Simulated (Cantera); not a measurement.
A perfectly stirred reactor is fed with 3.91 % C₂H₄, 20.2 % O₂, 75.9 % N₂, equivalence ratio 0.58, at 1100000 Pa; it is adiabatic with a 725 K inlet, and is followed from long to short residence time, starting on the burning branch (τ in s: 0.04, 0.016, 0.0067, 0.0028, 0.0011, 0.00047, 0.00019, 8e-05, 3.3e-05, 1.4e-05).

Model: GRI-Mech 3.0 (53 species, 325 reactions), integrated in Cantera. GRI-Mech 3.0 was tuned for natural gas; its chemistry of ethylene as a main component is partial and can be far from experiment.

x: mole fraction; the columns are a selection and need not sum to one.

| τ (s) | T (K) | x C₂H₄ | x O₂ | x HO₂ | x NO | x C₂H₆ |
|---|---|---|---|---|---|---|
| 0.040 | 2107 | [?] | 0.0842 | 3.57e-6 | 0.000840 | <1e-12 |
| 0.016 | 2107 | [?] | 0.0844 | 3.75e-6 | 0.000417 | <1e-12 |
| 0.0067 | 2105 | [?] | 0.0846 | 4.14e-6 | 0.000223 | 2.45e-12 |
| 0.0028 | 2101 | [?] | 0.0847 | 5.01e-6 | 0.000133 | 9.58e-12 |
| 0.0011 | 2092 | [?] | 0.0850 | 7.05e-6 | 8.80e-5 | 3.89e-11 |
| 0.00047 | 2078 | [?] | 0.0855 | 1.08e-5 | 6.48e-5 | 1.31e-10 |
| 0.00019 | 2053 | [?] | 0.0864 | 1.85e-5 | 4.64e-5 | 4.64e-10 |
| 8.0e-5 | 2014 | [?] | 0.0882 | 3.25e-5 | 3.17e-5 | 1.67e-9 |
| 3.3e-5 | 1948 | [?] | 0.0916 | 6.13e-5 | 1.93e-5 | 7.82e-9 |
| 1.4e-5 | 1838 | [?] | 0.0989 | 0.000130 | 8.61e-6 | 6.86e-8 |

Question: Complete the blanks.

Answer: 
- 0.040, x C₂H₄: 9.93e-7
- 0.016, x C₂H₄: 2.35e-6
- 0.0067, x C₂H₄: 5.08e-6
- 0.0028, x C₂H₄: 1.03e-5
- 0.0011, x C₂H₄: 2.02e-5
- 0.00047, x C₂H₄: 3.57e-5
- 0.00019, x C₂H₄: 6.44e-5
- 8.0e-5, x C₂H₄: 0.000116
- 3.3e-5, x C₂H₄: 0.000228
- 1.4e-5, x C₂H₄: 0.000566
